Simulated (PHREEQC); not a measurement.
PHREEQC input (ion-association model, phreeqc.dat):

```
SOLUTION 1
  temp 20
  units mmol/kgw
  pH 7 charge
  S(6) 3.246
  Fe(2) 3.2
  Cl 0.066
  Ca 0.033
  Na 0.092
END
```

Output:

```
Initial solution 1.

-----------------------------Solution composition------------------------------

	Elements           Molality       Moles

	Ca                3.300e-05   3.300e-05
	Cl                6.600e-05   6.600e-05
	Fe(2)             3.200e-03   3.200e-03
	Na                9.200e-05   9.200e-05
	S(6)              3.246e-03   3.246e-03

----------------------------Description of solution----------------------------

                                       pH  =   6.233      Charge balance
                                       pe  =   4.000
    Specific Conductance (µS/cm,  20°C)  = 568
                        Density (g/cm³)  =   0.99871
                               Volume (L)  =   1.00179
                        Activity of water  =   1.000
                 Ionic strength (mol/kgw)  =   1.094e-02
                       Mass of water (kg)  =   1.000e+00
                 Total alkalinity (eq/kg)  =   2.643e-15
                       Temperature (°C)  =  20.00
                  Electrical balance (eq)  =  -7.884e-15
 Percent error, 100*(Cat-|An|)/(Cat+|An|)  =  -0.00
                               Iterations  =   4
                                  Total H  = 1.110124e+02
                                  Total O  = 5.551920e+01

----------------------------Distribution of species----------------------------

                                               Log       Log       Log    mole V
   Species          Molality    Activity  Molality  Activity     Gamma  cm³/mol

   H+              6.424e-07   5.853e-07    -6.192    -6.233    -0.040      0.00
   OH-             1.304e-08   1.169e-08    -7.885    -7.932    -0.047     -4.25
   H2O             5.551e+01   9.999e-01     1.744    -0.000     0.000     18.05
Ca            3.300e-05
   Ca+2            2.743e-05   1.818e-05    -4.562    -4.741    -0.179    -17.99
   CaSO4           5.565e-06   5.579e-06    -5.255    -5.253     0.001      7.30
   CaHSO4+         2.229e-11   2.004e-11   -10.652   -10.698    -0.046     (0)
   CaOH+           5.732e-12   5.153e-12   -11.242   -11.288    -0.046     (0)
Cl            6.600e-05
   Cl-             6.584e-05   5.910e-05    -4.182    -4.228    -0.047     17.97
   FeCl+           1.624e-07   1.460e-07    -6.789    -6.836    -0.046     (0)
Fe(2)         3.200e-03
   Fe+2            2.680e-03   1.789e-03    -2.572    -2.747    -0.175    -22.25
   FeSO4           5.187e-04   5.200e-04    -3.285    -3.284     0.001     24.60
   FeOH+           7.336e-07   6.611e-07    -6.135    -6.180    -0.045     (0)
   FeCl+           1.624e-07   1.460e-07    -6.789    -6.836    -0.046     (0)
   FeHSO4+         2.195e-09   1.973e-09    -8.659    -8.705    -0.046     (0)
   Fe(OH)2         6.161e-12   6.177e-12   -11.210   -11.209     0.001     (0)
   Fe(OH)3-        4.138e-16   3.730e-16   -15.383   -15.428    -0.045     (0)
H(0)          5.089e-24
   H2              2.545e-24   2.551e-24   -23.594   -23.593     0.001     28.61
Na            9.200e-05
   Na+             9.121e-05   8.213e-05    -4.040    -4.085    -0.046     -1.65
   NaSO4-          7.921e-07   7.148e-07    -6.101    -6.146    -0.045     14.49
   NaOH            9.581e-23   9.605e-23   -22.019   -22.017     0.001     (0)
O(0)          0.000e+00
   O2              0.000e+00   0.000e+00   -46.836   -46.835     0.001     29.98
S(6)          3.246e-03
   SO4-2           2.721e-03   1.793e-03    -2.565    -2.746    -0.181     14.06
   FeSO4           5.187e-04   5.200e-04    -3.285    -3.284     0.001     24.60
   CaSO4           5.565e-06   5.579e-06    -5.255    -5.253     0.001      7.30
   NaSO4-          7.921e-07   7.148e-07    -6.101    -6.146    -0.045     14.49
   HSO4-           1.020e-07   9.171e-08    -6.991    -7.038    -0.046     39.97
   FeHSO4+         2.195e-09   1.973e-09    -8.659    -8.705    -0.046     (0)
   CaHSO4+         2.229e-11   2.004e-11   -10.652   -10.698    -0.046     (0)

------------------------------Saturation indices-------------------------------

  Phase               SI** log IAP   log K(293 K,   1 atm)

  Gypsum           -2.91     -7.49   -4.58  CaSO4:2H2O
  H2(g)           -20.51    -23.59   -3.09  H2
  H2O(g)           -1.63     -0.00    1.63  H2O
  Halite           -9.88     -8.31    1.57  NaCl
  Melanterite      -3.22     -5.49   -2.27  FeSO4:7H2O
  O2(g)           -43.98    -46.83   -2.85  O2

**For a gas, SI = log10(fugacity). Fugacity = pressure * phi / 1 atm.
  For ideal gases, phi = 1.
```

No solid was allowed to form. Complexes and solids missing from the database can't appear. Rows of some solids may be left out of the saturation table. The pe isn't typed and stays at its default of 4, so the indices of metals, sulfur and redox gases mean little.
